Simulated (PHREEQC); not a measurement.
Part of a PHREEQC output (ion-association model, phreeqc.dat) (species under 1e-09 mol/kgw left out):

```
Initial solution 1.

-----------------------------Solution composition------------------------------

	Elements           Molality       Moles

	B                 2.400e-03   2.400e-03
	Cl                6.000e-03   6.000e-03
	Cu(2)             1.200e-03   1.200e-03
	F                 9.600e-03   9.600e-03
	Na                4.200e-02   4.200e-02
	S(6)              2.100e-02   2.100e-02

----------------------------Description of solution----------------------------

                                       pH  =   2.533      Charge balance
                                       pe  =   4.000
    Specific Conductance (µS/cm,  25°C)  = 5376
                        Density (g/cm³)  =   1.00007
                               Volume (L)  =   1.00347
                        Activity of water  =   0.999
                 Ionic strength (mol/kgw)  =   6.274e-02
                       Mass of water (kg)  =   1.000e+00
                 Total alkalinity (eq/kg)  =  -1.320e-02
                       Temperature (°C)  =  25.00
                  Electrical balance (eq)  =   2.431e-13
 Percent error, 100*(Cat-|An|)/(Cat+|An|)  =   0.00
                               Iterations  =  13
                                  Total H  = 1.110245e+02
                                  Total O  = 5.559323e+01

----------------------------Distribution of species----------------------------

                                               Log       Log       Log    mole V
   Species          Molality    Activity  Molality  Activity     Gamma  cm³/mol

   H+              3.471e-03   2.931e-03    -2.460    -2.533    -0.073      0.00
   H2O             5.551e+01   9.987e-01     1.744    -0.001     0.000     18.07
B             2.400e-03
   BF4-            1.271e-03   1.027e-03    -2.896    -2.988    -0.093     (0)
   H3BO3           9.064e-04   9.196e-04    -3.043    -3.036     0.006     39.23
   BF3OH-          1.532e-04   1.238e-04    -3.815    -3.907    -0.093     (0)
   BF2(OH)2-       6.861e-05   5.544e-05    -4.164    -4.256    -0.093     (0)
   BF(OH)3-        3.144e-07   2.540e-07    -6.503    -6.595    -0.093     (0)
Cl            6.000e-03
   Cl-             5.995e-03   4.791e-03    -2.222    -2.320    -0.097     18.28
   CuCl+           5.262e-06   4.217e-06    -5.279    -5.375    -0.096      0.86
   CuCl2           1.070e-08   1.085e-08    -7.971    -7.965     0.006     31.02
Cu(2)         1.200e-03
   Cu+2            7.189e-04   3.270e-04    -3.143    -3.485    -0.342    -26.07
   CuSO4           4.707e-04   4.776e-04    -3.327    -3.321     0.006     13.09
   CuCl+           5.262e-06   4.217e-06    -5.279    -5.375    -0.096      0.86
   CuF+            5.110e-06   4.129e-06    -5.292    -5.384    -0.093     (0)
   CuCl2           1.070e-08   1.085e-08    -7.971    -7.965     0.006     31.02
   CuOH+           1.390e-09   1.114e-09    -8.857    -8.953    -0.096     (0)
F             9.600e-03
   HF              3.007e-03   3.051e-03    -2.522    -2.516     0.006     12.50
   BF4-            1.271e-03   1.027e-03    -2.896    -2.988    -0.093     (0)
   F-              8.720e-04   6.939e-04    -3.059    -3.159    -0.099     -1.11
   BF3OH-          1.532e-04   1.238e-04    -3.815    -3.907    -0.093     (0)
   BF2(OH)2-       6.861e-05   5.544e-05    -4.164    -4.256    -0.093     (0)
   NaF             1.295e-05   1.314e-05    -4.888    -4.881     0.006      7.26
   HF2-            1.005e-05   8.122e-06    -4.998    -5.090    -0.093     22.27
   CuF+            5.110e-06   4.129e-06    -5.292    -5.384    -0.093     (0)
   BF(OH)3-        3.144e-07   2.540e-07    -6.503    -6.595    -0.093     (0)
Na            4.200e-02
   Na+             4.054e-02   3.291e-02    -1.392    -1.483    -0.090     -1.18
   NaSO4-          1.447e-03   1.180e-03    -2.840    -2.928    -0.088     15.70
   NaF             1.295e-05   1.314e-05    -4.888    -4.881     0.006      7.26
S(6)          2.100e-02
   SO4-2           1.656e-02   7.153e-03    -1.781    -2.146    -0.365     15.34
   HSO4-           2.523e-03   2.039e-03    -2.598    -2.691    -0.093     40.48
   NaSO4-          1.447e-03   1.180e-03    -2.840    -2.928    -0.088     15.70
   CuSO4           4.707e-04   4.776e-04    -3.327    -3.321     0.006     13.09

------------------------------Saturation indices-------------------------------

  Phase               SI** log IAP   log K(298 K,   1 atm)

  H2(g)           -13.11    -16.22   -3.10  H2
  H2O(g)           -1.50     -0.00    1.50  H2O
  Halite           -5.37     -3.80    1.57  NaCl
  O2(g)           -57.06    -59.95   -2.89  O2

**For a gas, SI = log10(fugacity). Fugacity = pressure * phi / 1 atm.
  For ideal gases, phi = 1.
```

### Question
What share of the Na does its main species hold, and what mean charge does dissolved Na carry?

### Answer
Na+ holds 97 % of the Na; over all its species the charge per Na is 0.93.

This is a speciation only: nothing precipitates in the calculation. Complexes and solids missing from the database can't appear. Real BF4- forms and hydrolyses slowly; the run takes it at equilibrium. Rows of some solids may be left out of the saturation table. The pe isn't typed and stays at its default of 4, so the indices of metals, sulfur and redox gases mean little.
